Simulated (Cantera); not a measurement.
Input: 1 mol SiCl4, 0.035 mol C2H4, 46 mol H2.

Cantera equilibrium calculation (NASA polynomials, part measured and part estimated; ideal gas, pure solids and liquids). Candidate condensed phases: C, C6H6, C7H8, C8H18, Si, SiC; 109 gas species. Mutual solubility and eutectic melting of coexisting phases are not modelled. The tables' values for SiCl3 are old estimates. Kinetics and transport are ignored.

### Question
What condenses at these points (T in K, P in Pa): (1475, 50000); (1875, 400); (1625, 400); (1475, 400); (1925, 100)?

### Answer
| T (K) | P in Pa | condensed phases | Si condensed (%) |
|---|---|---|---|
| 1475 | 50000 | Si + SiC | 38.5 |
| 1875 | 400 | Si + SiC | 32.4 |
| 1625 | 400 | Si + SiC | 38.8 |
| 1475 | 400 | Si + SiC | 42.4 |
| 1925 | 100 | SiC | 6.0 |
